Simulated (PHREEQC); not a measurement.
Part of a PHREEQC output (ion-association model, wateq4f.dat) (species under 1e-09 mol/kgw left out):

```
Initial solution 1.

-----------------------------Solution composition------------------------------

	Elements           Molality       Moles

	Al                8.500e-05   8.500e-05
	Cl                9.550e-04   9.550e-04
	Mg                3.500e-04   3.500e-04
	S(6)              4.700e-03   4.700e-03

----------------------------Description of solution----------------------------

                                       pH  =   2.141      Charge balance
                                       pe  =   4.000
                        Activity of water  =   1.000
                 Ionic strength (mol/kgw)  =   1.211e-02
                       Mass of water (kg)  =   1.000e+00
                 Total alkalinity (eq/kg)  =  -9.400e-03
                       Temperature (°C)  =  20.00
                  Electrical balance (eq)  =   2.203e-16
 Percent error, 100*(Cat-|An|)/(Cat+|An|)  =   0.00
                               Iterations  =  13
                                  Total H  = 1.110218e+02
                                  Total O  = 5.552502e+01

----------------------------Distribution of species----------------------------

                                               Log       Log       Log    mole V
   Species          Molality    Activity  Molality  Activity     Gamma  cm³/mol

   H+              7.971e-03   7.236e-03    -2.098    -2.141    -0.042      0.00
   H2O             5.551e+01   9.998e-01     1.744    -0.000     0.000     18.05
Al            8.500e-05
   AlSO4+          5.983e-05   5.359e-05    -4.223    -4.271    -0.048     (0)
   Al+3            2.136e-05   8.942e-06    -4.670    -5.049    -0.378     (0)
   Al(SO4)2-       3.741e-06   3.350e-06    -5.427    -5.475    -0.048     (0)
   AlHSO4+2        5.150e-08   3.300e-08    -7.288    -7.481    -0.193     (0)
   AlOH+2          1.357e-08   8.834e-09    -7.867    -8.054    -0.186     (0)
Cl            9.550e-04
   Cl-             9.550e-04   8.526e-04    -3.020    -3.069    -0.049     (0)
Mg            3.500e-04
   Mg+2            2.751e-04   1.804e-04    -3.560    -3.744    -0.183     (0)
   MgSO4           7.487e-05   7.508e-05    -4.126    -4.124     0.001     (0)
S(6)          4.700e-03
   SO4-2           3.129e-03   2.024e-03    -2.505    -2.694    -0.189     (0)
   HSO4-           1.429e-03   1.280e-03    -2.845    -2.893    -0.048     (0)
   MgSO4           7.487e-05   7.508e-05    -4.126    -4.124     0.001     (0)
   AlSO4+          5.983e-05   5.359e-05    -4.223    -4.271    -0.048     (0)
   Al(SO4)2-       3.741e-06   3.350e-06    -5.427    -5.475    -0.048     (0)
   AlHSO4+2        5.150e-08   3.300e-08    -7.288    -7.481    -0.193     (0)

------------------------------Saturation indices-------------------------------

  Phase               SI** log IAP   log K(293 K,   1 atm)

  Al(OH)3(a)       -9.76      1.37   11.13  Al(OH)3
  Basaluminite    -24.18     -1.48   22.70  Al4(OH)10SO4
  Boehmite         -7.56      1.37    8.94  AlOOH
  Brucite         -16.64      0.54   17.18  Mg(OH)2
  Diaspore         -5.81      1.37    7.19  AlOOH
  Epsomite         -4.26     -6.44   -2.18  MgSO4:7H2O
  Gibbsite         -7.02      1.37    8.40  Al(OH)3
  H2(g)           -12.28    -15.41   -3.13  H2
  H2O(g)           -1.64     -0.00    1.64  H2O
  Jurbanite        -2.37     -5.60   -3.23  AlOHSO4
  O2(g)           -60.35    -63.20   -2.85  O2

**For a gas, SI = log10(fugacity). Fugacity = pressure * phi / 1 atm.
  For ideal gases, phi = 1.
```

What share of the Al does its main species hold, and what mean charge does dissolved Al carry?

AlSO4+ holds 70 % of the Al; over all its species the charge per Al is 1.42.

This is a speciation only: nothing precipitates in the calculation. Species that the database lacks are ignored. Rows of some solids may be left out of the saturation table. The pe isn't typed and stays at its default of 4, so the indices of metals, sulfur and redox gases mean little.
